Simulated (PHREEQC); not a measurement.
Part of a PHREEQC output (ion-association model, phreeqc.dat) (species under 1e-09 mol/kgw left out):

```
Initial solution 1.

-----------------------------Solution composition------------------------------

	Elements           Molality       Moles

	C(4)              3.300e-03   3.300e-03
	F                 6.500e-05   6.500e-05
	N(-3)             8.700e-03   8.700e-03
	S(6)              2.100e-03   2.100e-03
	Tma               6.500e-05   6.500e-05

----------------------------Description of solution----------------------------

                                       pH  =   8.047      Charge balance
                                       pe  =   4.000
    Specific Conductance (µS/cm,  41°C)  = 1286
                        Density (g/cm³)  =   0.99210
                               Volume (L)  =   1.00853
                        Activity of water  =   1.000
                 Ionic strength (mol/kgw)  =   9.428e-03
                       Mass of water (kg)  =   1.000e+00
                 Total alkalinity (eq/kg)  =   4.500e-03
                       Total CO2 (mol/kg)  =   3.300e-03
                       Temperature (°C)  =  41.00
                  Electrical balance (eq)  =  -1.152e-14
 Percent error, 100*(Cat-|An|)/(Cat+|An|)  =  -0.00
                               Iterations  =   5
                                  Total H  = 1.110492e+02
                                  Total O  = 5.552447e+01

----------------------------Distribution of species----------------------------

                                               Log       Log       Log    mole V
   Species          Molality    Activity  Molality  Activity     Gamma  cm³/mol

   OH-             3.866e-06   3.479e-06    -5.413    -5.459    -0.046     -3.70
   H+              9.840e-09   8.983e-09    -8.007    -8.047    -0.040      0.00
   H2O             5.551e+01   9.998e-01     1.744    -0.000     0.000     18.16
C(4)          3.300e-03
   HCO3-           3.219e-03   2.913e-03    -2.492    -2.536    -0.043     25.58
   CO2             5.156e-05   5.167e-05    -4.288    -4.287     0.001     35.21
   CO3-2           2.941e-05   1.971e-05    -4.532    -4.705    -0.174     -4.62
F             6.500e-05
   F-              6.500e-05   5.849e-05    -4.187    -4.233    -0.046     -1.28
   HF              1.058e-09   1.061e-09    -8.975    -8.974     0.001     13.09
N(-3)         8.700e-03
   NH4+            7.357e-03   6.600e-03    -2.133    -2.180    -0.047     18.32
   NH3             1.218e-03   1.221e-03    -2.914    -2.913     0.001     24.82
   NH4SO4-         1.242e-04   1.120e-04    -3.906    -3.951    -0.045     41.59
S(6)          2.100e-03
   SO4-2           1.976e-03   1.317e-03    -2.704    -2.880    -0.176     16.11
   NH4SO4-         1.242e-04   1.120e-04    -3.906    -3.951    -0.045     41.59
   HSO4-           1.848e-09   1.666e-09    -8.733    -8.778    -0.045     41.11
Tma           6.500e-05
   Tma+            6.500e-05   5.858e-05    -4.187    -4.232    -0.045     (0)

------------------------------Saturation indices-------------------------------

  Phase               SI** log IAP   log K(314 K,   1 atm)

  CO2(g)           -2.65     -4.29   -1.63  CO2
  H2(g)           -24.18    -27.31   -3.13  H2
  H2O(g)           -1.12     -0.00    1.12  H2O
  NH3(g)           -4.40     -2.91    1.48  NH3
  O2(g)           -29.87    -32.86   -2.99  O2

**For a gas, SI = log10(fugacity). Fugacity = pressure * phi / 1 atm.
  For ideal gases, phi = 1.
```

Question: What share of the S does its main species hold, and what mean charge does dissolved S carry?

Answer: SO4-2 holds 94 % of the S; over all its species the charge per S is -1.94.

Precipitation was switched off in this run. (CH3)4N+ isn't in the database: it is added as a free cation with an ion size of 4 Å. Away from 25 °C the constants follow the database's enthalpies or fits; those with neither stay at their 25 °C values. Rows of some solids may be left out of the saturation table. The pe isn't typed and stays at its default of 4, so the indices of metals, sulfur and redox gases mean little. Solids whose constants lack an enthalpy keep their 25 °C log K in the table.
